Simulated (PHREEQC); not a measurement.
Consider water at 25 °C with 0.074 mol/kgw NH4Br and 3.3e-05 mol/kgw (NH4)2HPO4. Closed to the air; pH follows from the charge balance.

Equilibrium calculation in PHREEQC: ion-association model, phreeqc.dat.

Each row changes one thing in this solution. This is a speciation only: nothing precipitates in the calculation.

```csv
case,pH,NH3 (mol/kgw),H2PO4- (mol/kgw),HPO4-2 (mol/kgw)
as made,5.98,3.08e-5,2.95e-5,3.45e-6
diluted 100-fold with water,6.29,7.98e-7,2.91e-7,3.87e-8
temperature from 25 to 90 °C,4.66,5.94e-5,3.26e-5,2.68e-7
0.0024 mol/kgw Na2CO3 added,7.90,0.00244,3.09e-6,2.98e-5
(NH4)2HPO4 from 3.3e-05 to 1.65e-05 mol/kgw,5.74,1.76e-5,1.55e-5,1.03e-6
NH4Br from 0.074 to 0.0074 mol/kgw,6.77,2.25e-5,2.24e-5,1.06e-5
```

Species that the database lacks are ignored. At this temperature some constants are extrapolated from 25 °C, and those without enthalpy data are left unchanged.
